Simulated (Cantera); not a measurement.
A perfectly stirred reactor is fed with C2H6 : O2 : N2 = 0.0024 : 0.0036 : 1 (molar parts), equivalence ratio 2.3, at 3.60 bar; it is held at 1148 K, and followed from long to short residence time.

Cantera simulation using GRI-Mech 3.0 (53 species, 325 reactions); the numbers are that mechanism's predictions, not measurements.

x: mole fraction; the columns are a selection and need not sum to one.

```json
[
 {"τ (s)": "4.9", "x C2H6": "___", "x O2": "0.000158", "x H2O2": "1.07e-9", "x CH2O": "2.08e-6", "x NO": "1.88e-10"},
 {"τ (s)": "2.1", "x C2H6": "___", "x O2": "0.000239", "x H2O2": "2.09e-9", "x CH2O": "3.26e-6", "x NO": "2.89e-10"},
 {"τ (s)": "0.92", "x C2H6": "___", "x O2": "0.000361", "x H2O2": "4.23e-9", "x CH2O": "5.13e-6", "x NO": "4.12e-10"},
 {"τ (s)": "0.40", "x C2H6": "___", "x O2": "0.000549", "x H2O2": "9.17e-9", "x CH2O": "8.21e-6", "x NO": "5.31e-10"},
 {"τ (s)": "0.17", "x C2H6": "___", "x O2": "0.000836", "x H2O2": "2.16e-8", "x CH2O": "1.34e-5", "x NO": "5.92e-10"},
 {"τ (s)": "0.074", "x C2H6": "___", "x O2": "0.00122", "x H2O2": "5.14e-8", "x CH2O": "2.11e-5", "x NO": "5.48e-10"},
 {"τ (s)": "0.032", "x C2H6": "___", "x O2": "0.00172", "x H2O2": "1.24e-7", "x CH2O": "3.23e-5", "x NO": "4.07e-10"},
 {"τ (s)": "0.014", "x C2H6": "___", "x O2": "0.00230", "x H2O2": "2.86e-7", "x CH2O": "4.53e-5", "x NO": "2.22e-10"},
 {"τ (s)": "0.0059", "x C2H6": "___", "x O2": "0.00293", "x H2O2": "6.12e-7", "x CH2O": "5.28e-5", "x NO": "6.35e-11"}
]
```

Task: Fill in the missing entries.

Result: 
- 4.9, x C2H6: 2.52e-5
- 2.1, x C2H6: 3.83e-5
- 0.92, x C2H6: 5.86e-5
- 0.40, x C2H6: 9.13e-5
- 0.17, x C2H6: 0.000146
- 0.074, x C2H6: 0.000233
- 0.032, x C2H6: 0.000379
- 0.014, x C2H6: 0.000626
- 0.0059, x C2H6: 0.00108
